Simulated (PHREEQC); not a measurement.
Part of a PHREEQC output (ion-association model, phreeqc.dat) (species under 1e-09 mol/kgw left out):

```
Initial solution 1.

-----------------------------Solution composition------------------------------

	Elements           Molality       Moles

	Ca                2.780e-03   2.780e-03
	Cl                4.503e-03   4.503e-03  Charge balance
	K                 5.950e-03   5.950e-03
	Mg                6.060e-03   6.060e-03
	N(5)              3.190e-04   3.190e-04
	Na                1.190e-02   1.190e-02
	S(6)              2.660e-02   2.660e-02

----------------------------Description of solution----------------------------

                                       pH  =   1.910
                                       pe  =  12.600
    Specific Conductance (µS/cm,  15°C)  = 6387
                        Density (g/cm³)  =   1.00206
                               Volume (L)  =   1.00145
                        Activity of water  =   0.999
                 Ionic strength (mol/kgw)  =   6.436e-02
                       Mass of water (kg)  =   1.000e+00
                 Total alkalinity (eq/kg)  =  -2.249e-02
                       Temperature (°C)  =  15.00
                  Electrical balance (eq)  =  -3.730e-11
 Percent error, 100*(Cat-|An|)/(Cat+|An|)  =  -0.00
                               Iterations  =   8
                                  Total H  = 1.110349e+02
                                  Total O  = 5.561357e+01

----------------------------Distribution of species----------------------------

                                               Log       Log       Log    mole V
   Species          Molality    Activity  Molality  Activity     Gamma  cm³/mol

   H+              1.455e-02   1.230e-02    -1.837    -1.910    -0.073      0.00
   H2O             5.551e+01   9.988e-01     1.744    -0.001     0.000     18.03
Ca            2.780e-03
   Ca+2            1.831e-03   8.194e-04    -2.737    -3.086    -0.349    -17.77
   CaSO4           8.712e-04   8.842e-04    -3.060    -3.053     0.006      7.06
   CaHSO4+         7.747e-05   6.271e-05    -4.111    -4.203    -0.092     (0)
Cl            4.503e-03
   Cl-             4.503e-03   3.604e-03    -2.347    -2.443    -0.097     17.87
K             5.950e-03
   K+              5.734e-03   4.579e-03    -2.242    -2.339    -0.098      8.81
   KSO4-           2.157e-04   1.761e-04    -3.666    -3.754    -0.088     33.97
Mg            6.060e-03
   Mg+2            3.950e-03   1.819e-03    -2.403    -2.740    -0.337    -20.92
   MgSO4           2.110e-03   2.142e-03    -2.676    -2.669     0.006      5.40
N(5)          3.190e-04
   NO3-            3.190e-04   2.523e-04    -3.496    -3.598    -0.102     28.58
Na            1.190e-02
   Na+             1.155e-02   9.389e-03    -1.938    -2.027    -0.090     -1.77
   NaSO4-          3.538e-04   2.890e-04    -3.451    -3.539    -0.088     15.86
S(6)          2.660e-02
   SO4-2           1.511e-02   6.558e-03    -1.821    -2.183    -0.362     13.65
   HSO4-           7.864e-03   6.365e-03    -2.104    -2.196    -0.092     39.64
   MgSO4           2.110e-03   2.142e-03    -2.676    -2.669     0.006      5.40
   CaSO4           8.712e-04   8.842e-04    -3.060    -3.053     0.006      7.06
   NaSO4-          3.538e-04   2.890e-04    -3.451    -3.539    -0.088     15.86
   KSO4-           2.157e-04   1.761e-04    -3.666    -3.754    -0.088     33.97
   CaHSO4+         7.747e-05   6.271e-05    -4.111    -4.203    -0.092     (0)

------------------------------Saturation indices-------------------------------

  Phase               SI** log IAP   log K(288 K,   1 atm)

  Gypsum           -0.69     -5.27   -4.58  CaSO4:2H2O
  H2(g)           -29.05    -32.13   -3.07  H2
  H2O(g)           -1.77     -0.00    1.77  H2O
  Halite           -6.03     -4.47    1.56  NaCl
  O2(g)           -28.66    -31.47   -2.81  O2
  Sylvite          -5.63     -4.78    0.85  KCl

**For a gas, SI = log10(fugacity). Fugacity = pressure * phi / 1 atm.
  For ideal gases, phi = 1.
```

Problem. What share of the Na does its main species hold, and what mean charge does dissolved Na carry?

Solution. Na+ holds 97 % of the Na; over all its species the charge per Na is 0.94.

No solid was allowed to form. Complexes and solids missing from the database can't appear. Rows of some solids may be left out of the saturation table. Solids whose constants lack an enthalpy keep their 25 °C log K in the table.
